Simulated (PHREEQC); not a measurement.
PHREEQC input (ion-association model, wateq4f.dat):

```
SOLUTION 1
  temp 25
  units mmol/kgw
  pH 2.58
  pe 12
  Na 5.94
  K 2.09
  Ca 7.4
  Mg 0.599
  Cl 4.61
  S(6) 12.4
  B 0.399
  Cu(2) 0.123
END
```

Output:

```
Initial solution 1.

-----------------------------Solution composition------------------------------

	Elements           Molality       Moles

	B                 3.990e-04   3.990e-04
	Ca                7.400e-03   7.400e-03
	Cl                4.610e-03   4.610e-03
	Cu(2)             1.230e-04   1.230e-04
	K                 2.090e-03   2.090e-03
	Mg                5.990e-04   5.990e-04
	Na                5.940e-03   5.940e-03
	S(6)              1.240e-02   1.240e-02

----------------------------Description of solution----------------------------

                                       pH  =   2.580
                                       pe  =  12.000
                        Activity of water  =   0.999
                 Ionic strength (mol/kgw)  =   3.663e-02
                       Mass of water (kg)  =   1.000e+00
                 Total alkalinity (eq/kg)  =  -4.369e-03
                       Temperature (°C)  =  25.00
                  Electrical balance (eq)  =  -7.667e-04
 Percent error, 100*(Cat-|An|)/(Cat+|An|)  =  -1.70
                               Iterations  =   4
                                  Total H  = 1.110180e+02
                                  Total O  = 5.555701e+01

----------------------------Distribution of species----------------------------

                                               Log       Log       Log    mole V
   Species          Molality    Activity  Molality  Activity     Gamma  cm³/mol

   H+              3.036e-03   2.630e-03    -2.518    -2.580    -0.062      0.00
   OH-             4.573e-12   3.804e-12   -11.340   -11.420    -0.080     (0)
   H2O             5.551e+01   9.994e-01     1.744    -0.000     0.000     18.07
B             3.990e-04
   H3BO3           3.990e-04   4.024e-04    -3.399    -3.395     0.004     (0)
   H2BO3-          1.069e-10   8.803e-11    -9.971   -10.055    -0.084     (0)
Ca            7.400e-03
   Ca+2            5.149e-03   2.634e-03    -2.288    -2.579    -0.291     (0)
   CaSO4           2.210e-03   2.229e-03    -2.656    -2.652     0.004     (0)
   CaHSO4+         4.095e-05   3.435e-05    -4.388    -4.464    -0.076     (0)
   CaOH+           1.956e-13   1.661e-13   -12.709   -12.780    -0.071     (0)
Cl            4.610e-03
   Cl-             4.609e-03   3.839e-03    -2.336    -2.416    -0.079     (0)
   CuCl+           5.448e-07   4.552e-07    -6.264    -6.342    -0.078     (0)
   CuCl2           9.305e-10   9.384e-10    -9.031    -9.028     0.004     (0)
   CuCl3-          1.530e-14   1.278e-14   -13.815   -13.893    -0.078     (0)
   CuCl4-2         4.874e-19   2.459e-19   -18.312   -18.609    -0.297     (0)
Cu(2)         1.230e-04
   Cu+2            8.463e-05   4.406e-05    -4.072    -4.356    -0.284     (0)
   CuSO4           3.783e-05   3.815e-05    -4.422    -4.419     0.004     (0)
   CuCl+           5.448e-07   4.552e-07    -6.264    -6.342    -0.078     (0)
   CuCl2           9.305e-10   9.384e-10    -9.031    -9.028     0.004     (0)
   CuOH+           2.003e-10   1.674e-10    -9.698    -9.776    -0.078     (0)
   Cu(OH)2         1.318e-13   1.329e-13   -12.880   -12.876     0.004     (0)
   Cu2(OH)2+2      2.477e-14   1.226e-14   -13.606   -13.911    -0.305     (0)
   CuCl3-          1.530e-14   1.278e-14   -13.815   -13.893    -0.078     (0)
   CuCl4-2         4.874e-19   2.459e-19   -18.312   -18.609    -0.297     (0)
   Cu(OH)3-        3.627e-24   3.043e-24   -23.440   -23.517    -0.076     (0)
   Cu(OH)4-2       4.659e-34   2.307e-34   -33.332   -33.637    -0.305     (0)
H(0)          9.713e-33
   H2              4.857e-33   4.898e-33   -32.314   -32.310     0.004     (0)
K             2.090e-03
   K+              2.030e-03   1.691e-03    -2.692    -2.772    -0.079     (0)
   KSO4-           5.959e-05   5.039e-05    -4.225    -4.298    -0.073     (0)
Mg            5.990e-04
   Mg+2            3.956e-04   2.063e-04    -3.403    -3.686    -0.283     (0)
   MgSO4           2.034e-04   2.051e-04    -3.692    -3.688     0.004     (0)
   MgOH+           3.338e-13   2.846e-13   -12.476   -12.546    -0.069     (0)
Na            5.940e-03
   Na+             5.817e-03   4.892e-03    -2.235    -2.311    -0.075     (0)
   NaSO4-          1.230e-04   1.040e-04    -3.910    -3.983    -0.073     (0)
O(0)          3.442e-28
   O2              1.721e-28   1.736e-28   -27.764   -27.761     0.004     (0)
S(6)          1.240e-02
   SO4-2           8.433e-03   4.241e-03    -2.074    -2.373    -0.299     (0)
   CaSO4           2.210e-03   2.229e-03    -2.656    -2.652     0.004     (0)
   HSO4-           1.292e-03   1.084e-03    -2.889    -2.965    -0.076     (0)
   MgSO4           2.034e-04   2.051e-04    -3.692    -3.688     0.004     (0)
   NaSO4-          1.230e-04   1.040e-04    -3.910    -3.983    -0.073     (0)
   KSO4-           5.959e-05   5.039e-05    -4.225    -4.298    -0.073     (0)
   CaHSO4+         4.095e-05   3.435e-05    -4.388    -4.464    -0.076     (0)
   CuSO4           3.783e-05   3.815e-05    -4.422    -4.419     0.004     (0)

------------------------------Saturation indices-------------------------------

  Phase               SI** log IAP   log K(298 K,   1 atm)

  Antlerite       -13.41     -5.12    8.29  Cu3(OH)4SO4
  Atacamite       -10.73     -3.39    7.34  Cu2(OH)3Cl
  Brochantite     -19.66     -4.32   15.34  Cu4(OH)6SO4
  Brucite         -15.37      1.47   16.84  Mg(OH)2
  Chalcanthite     -4.09     -6.73   -2.64  CuSO4:5H2O
  Cu(OH)2          -7.84      0.80    8.64  Cu(OH)2
  CuOCuSO4        -17.45     -5.92   11.53  CuO:CuSO4
  CuSO4            -9.74     -6.73    3.01  CuSO4
  Epsomite         -3.92     -6.06   -2.14  MgSO4:7H2O
  Gypsum           -0.37     -4.95   -4.58  CaSO4:2H2O
  H2(g)           -29.16    -32.31   -3.15  H2
  H2O(g)           -1.51     -0.00    1.51  H2O
  Halite           -6.31     -4.73    1.58  NaCl
  Langite         -21.11     -4.32   16.79  Cu4(OH)6SO4:H2O
  Melanothallite  -12.92     -9.19    3.73  CuCl2
  Mirabilite       -5.88     -7.00   -1.11  Na2SO4:10H2O
  O2(g)           -24.87    -27.76   -2.89  O2
  Portlandite     -20.22      2.58   22.80  Ca(OH)2
  Tenorite         -6.82      0.80    7.62  CuO
  Thenardite       -6.81     -6.99   -0.18  Na2SO4

**For a gas, SI = log10(fugacity). Fugacity = pressure * phi / 1 atm.
  For ideal gases, phi = 1.
```

Precipitation was switched off in this run. Rows of some solids may be left out of the saturation table.
